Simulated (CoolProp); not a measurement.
The fluid at 373.93 K and 3.19 MPa is compressed adiabatically to 7.46 MPa with isentropic efficiency 0.8. The same conditions are run with several fluids, on thermodynamics alone (safety and materials aside).

Values from CoolProp's reference Helmholtz-energy equation of state of each fluid (R404A: Lemmon 2003; R1123: Akasaka 2020; ammonia: Gao 2020). Blends and air are pseudo-pure fits.

```json
[
 {"fluid": "R404A", "work (kJ/kg)": "24.0", "final temperature (K)": "422.1", "final phase": "supercritical", "final density (kg/m³)": "324"},
 {"fluid": "R1123", "work (kJ/kg)": "33.6", "final temperature (K)": "427.3", "final phase": "supercritical", "final density (kg/m³)": "224"},
 {"fluid": "ammonia", "work (kJ/kg)": "178", "final temperature (K)": "464.4", "final phase": "gas", "final density (kg/m³)": "39.2"}
]
```
